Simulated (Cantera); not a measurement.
Standard-state values (1 bar) from the NASA 1993 polynomials, evaluated with Cantera. Values are per mole of reaction as written; species without (g) are pure solids or liquids, kept so even where they would boil at 1 bar. TiC: taken at fixed stoichiometry.

Task: Between 373 and 473 K, where is each reaction favourable under standard conditions?
- 2 TiCl2 + C ⇌ 2 Ti + CCl4(g)
- 8 Cl(g) + TiC ⇌ CCl4(g) + TiCl4
- CCl4(g) + 2 TiCl2 ⇌ C + 2 TiCl4

Result: 
- 2 TiCl2 + C ⇌ 2 Ti + CCl4(g): ΔG° is 864 kJ at 373 K and 845 kJ at 473 K; it stays positive (K < 1). ΔH° is 933 kJ and ΔS° 184 J/K at 473 K.
- 8 Cl(g) + TiC ⇌ CCl4(g) + TiCl4: ΔG° is -1394 kJ at 373 K and -1317 kJ at 473 K; it stays negative (K > 1). ΔH° is -1683 kJ and ΔS° -775 J/K at 473 K.
- CCl4(g) + 2 TiCl2 ⇌ C + 2 TiCl4: ΔG° is -492 kJ at 373 K and -497 kJ at 473 K; it stays negative (K > 1). ΔH° is -470 kJ and ΔS° 57 J/K at 473 K.
